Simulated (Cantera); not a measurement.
Charge: 1 mol SiHCl3, 0.37 mol C2H4, a varied amount of H2, held at 57.8 Torr.

Equilibrium computed with Cantera from the NASA thermochemical tables; the gas is ideal and each condensed phase is pure. Candidate condensed phases: C, C6H6, C7H8, C8H18, Si, SiC; 109 gas species. Mutual solubility and eutectic melting of coexisting phases are not modelled. The tables' values for SiCl3 are old estimates. Kinetics and transport are ignored.

Question: What condenses at these points (T in K, n(H2) in mol): (2223, 150); (1823, 290); (1523, 980); (2323, 290); (1423, 1800); (2023, 290)?

Answer: 
| T (K) | n(H2) in mol | condensed phases | Si condensed (%) |
|---|---|---|---|
| 2223 | 150 | SiC | 58.6 |
| 1823 | 290 | Si + SiC | 88.1 |
| 1523 | 980 | Si + SiC | 96.8 |
| 2323 | 290 | gas only | 0.0 |
| 1423 | 1800 | Si + SiC | 98.4 |
| 2023 | 290 | SiC | 73.1 |
